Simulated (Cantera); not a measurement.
Mixture: C2H4 : O2 : N2 = 1 : 2.5 : 9.4 (molar parts), equivalence ratio 1.2, at 11300 Torr, adiabatic and at constant pressure. Ignition delay is the time to a rise of 400 K.

Model: GRI-Mech 3.0 (53 species, 325 reactions), integrated in Cantera. GRI-Mech 3.0 was tuned for natural gas; its chemistry of ethylene as a main component is partial and can be far from experiment. The pressure lies above the range GRI-Mech 3.0 was tuned for (to about 10 atm).

Problem. What does this change do: pressure from 11300 Torr to 8250 Torr?

Solution. 
```
quantity                                                before       after
--------------------------------------------------  ----------  ----------
delay at 1273 K                                       0.191 ms    0.174 ms
delay at 1323 K                                        67.9 µs     61.7 µs
delay at 1373 K                                        26.5 µs     24.2 µs
delay at 1423 K                                        11.5 µs     11.3 µs
delay at 1473 K                                        6.04 µs     6.48 µs
delay at 1523 K                                        3.76 µs     4.32 µs
apparent activation energy between 1423 and 1523 K  200 kJ/mol  170 kJ/mol
```

Problem. What does this change do: constant volume in place of constant pressure?

Solution. 
```json
[
 {"quantity": "delay at 1273 K", "before": "0.191 ms", "after": "0.190 ms"},
 {"quantity": "delay at 1323 K", "before": "67.9 µs", "after": "67.3 µs"},
 {"quantity": "delay at 1373 K", "before": "26.5 µs", "after": "26.0 µs"},
 {"quantity": "delay at 1423 K", "before": "11.5 µs", "after": "11.2 µs"},
 {"quantity": "delay at 1473 K", "before": "6.04 µs", "after": "5.80 µs"},
 {"quantity": "delay at 1523 K", "before": "3.76 µs", "after": "3.57 µs"},
 {"quantity": "apparent activation energy between 1423 and 1523 K", "before": "200 kJ/mol", "after": "210 kJ/mol"}
]
```

Problem. What does this change do: pressure from 11300 Torr to 608 Torr?

Solution. 
```
quantity                                                before      after
--------------------------------------------------  ----------  ---------
delay at 1273 K                                       0.191 ms   0.154 ms
delay at 1323 K                                        67.9 µs    98.5 µs
delay at 1373 K                                        26.5 µs    70.1 µs
delay at 1423 K                                        11.5 µs    53.0 µs
delay at 1473 K                                        6.04 µs    41.7 µs
delay at 1523 K                                        3.76 µs    33.8 µs
apparent activation energy between 1423 and 1523 K  200 kJ/mol  81 kJ/mol
```
Where the delays flatten at high temperature, the 400 K rule measures the pace of heat release, not the induction time.
